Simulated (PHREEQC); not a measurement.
Consider water at 25 °C with 0.0045 mol/kgw KH2PO4, 0.00012 mol/kgw NaAsO2 and 6.4e-05 mol/kgw ZnSO4. Closed to the air; pH follows from the charge balance.

All values are PHREEQC results (ion-association model, wateq4f.dat), not measurements.

No solid was allowed to form.

Problem. Predict the pH, ionic strength.

Solution. pH 5.56; ionic strength 0.00500 mol/kgw.

Problem. In which forms is S present?

Solution. SO4-2 97 %, KSO4- 2.3 %, ZnSO4 0.8 % of the S.

Complexes and solids missing from the database can't appear. H3PO4, which wateq4f.dat lacks, is added to it with the constant of phreeqc.dat. The database has no phosphate complexes of Zn.
